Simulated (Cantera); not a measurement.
Feed: 1 mol SiO2, a varied amount of C, 0.13 mol N2, held at 74.0 mbar.

Cantera equilibrium calculation (NASA polynomials, part measured and part estimated; ideal gas, pure solids and liquids). Candidate condensed phases: C, Si, SiC, SiO2, Si2N2O, Si3N4; 34 gas species. N2 is the only nitrogen source here; it is nearly inert below about 1500 K, so the nitride shown seldom forms there in practice. Mutual solubility and eutectic melting of coexisting phases are not modelled. The tables hold silica as quartz up to 1696 K and as liquid above; real silica turns to tridymite and cristobalite and melts near 1996 K. Equilibrium is a limit: real reactors are often held back by kinetics, nucleation or transport.

What condenses at these points (T in K, n(C) in mol): (2050, 1.5); (1550, 2.4); (1550, 0.9); (2250, 0.9); (1850, 0.9); (1550, 1.8); (2450, 1.5); (2450, 1.2)?


```
T (K)  n(C) in mol   condensed phases  Si condensed (%)
-----  -----------  -----------------  ----------------
2050           1.5                SiC              24.9
1550           2.4  C + SiO2 + Si2N2O             100.0
1550           0.9  C + SiO2 + Si2N2O             100.0
2250           0.9               SiO2               8.9
1850           0.9      SiO2 + Si2N2O              32.1
1550           1.8  C + SiO2 + Si2N2O             100.0
2450           1.5           Si + SiC              21.9
2450           1.2                 Si               6.6
```
